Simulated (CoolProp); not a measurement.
The fluid at 293.15 K and 0.597 MPa is compressed adiabatically to 2.55 MPa with isentropic efficiency 0.8. The same conditions are run with several fluids, on thermodynamics alone (safety and materials aside).

Values from CoolProp's reference Helmholtz-energy equation of state of each fluid (R407C: Lemmon 2003; dry air: Lemmon 2000; CHF3 (R23): Penoncello 2003; hydrogen sulfide: Lemmon 2006; R1123: Akasaka 2020). Blends and air are pseudo-pure fits.

| fluid | work (kJ/kg) | final temperature (K) | final density (kg/m³) |
|---|---|---|---|
| R407C | 47.3 | (withheld) | 91.8 |
| dry air | 190 | (withheld) | 18.3 |
| CHF3 (R23) | (withheld) | 387.5 | (withheld) |
| hydrogen sulfide | 147 | (withheld) | 24.9 |
| R1123 | 52.6 | 366.5 | (withheld) |

Complete the blanks.


- R407C, final temperature (K): 367.0
- dry air, final temperature (K): 480.5
- CHF3 (R23), work (kJ/kg): 66.7
- CHF3 (R23), final density (kg/m³): 60.0
- hydrogen sulfide, final temperature (K): 444.7
- R1123, final density (kg/m³): 80.8
